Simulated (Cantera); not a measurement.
Cantera run:

```python
import numpy as np
import cantera as ct

gas_names = """
    H2O2 N2 NH3
""".split()
cond_names = """
    Zr(a) Zr(b) Zr(L) ZrO2(a) ZrO2(b) ZrO2(L)
""".split()


# ... load() reads the species with a 1 bar reference pressure and builds the phases ...
species = {s.name: s for s in load("nasa_gas.yaml", gas_names) + load("nasa_condensed.yaml", cond_names)}
# Each term lists the table entries of one substance; the one whose range holds T is used.
reactions = {
    '3 H2O2(g) + N2(g) + 3 Zr = 3 ZrO2 + 2 NH3(g)':
        [(-3, ['H2O2']), (-1, ['N2']), (-3, ['Zr(a)', 'Zr(b)', 'Zr(L)']), (3, ['ZrO2(a)', 'ZrO2(b)', 'ZrO2(L)']), (2, ['NH3'])],
}


def pick(names, T):
    return next(species[n] for n in names if species[n].thermo.min_temp <= T <= species[n].thermo.max_temp)


results = []
for label, terms in reactions.items():
    print(label)
    print("     T/K   dH/kJ  dS/(J/K)   dG/kJ   log10 K")
    for T in [1348, 1423, 1498, 1573, 1648, 1723]:
        used = [(nu, pick(names, T)) for nu, names in terms]
        dH = sum(nu * s.thermo.h(T) for nu, s in used) / 1e6
        dS = sum(nu * s.thermo.s(T) for nu, s in used) / 1e3
        dG = dH - T * dS / 1e3
        logK = -dG * 1e6 / (ct.gas_constant * T * np.log(10))
        results.append((label, T, dH, dS, dG, logK, [s.name for _, s in used]))
        print(f"{T:8g} {dH:8.1f} {dS:8.1f} {dG:8.1f} {logK:8.2f}")
```

Output:

```
3 H2O2(g) + N2(g) + 3 Zr = 3 ZrO2 + 2 NH3(g)
     T/K   dH/kJ  dS/(J/K)   dG/kJ   log10 K
    1348  -2957.4   -445.9  -2356.3    91.30
    1423  -2954.4   -443.7  -2323.0    85.27
    1498  -2933.9   -429.8  -2290.0    79.85
    1573  -2932.3   -428.8  -2257.8    74.97
    1648  -2930.8   -427.9  -2225.7    70.54
    1723  -2929.5   -427.1  -2193.6    66.50
```

Cantera with NASA thermochemical tables; ideal gases at 1 bar, condensed phases pure. Condensed species are held in their standard states even where they would react or evaporate.
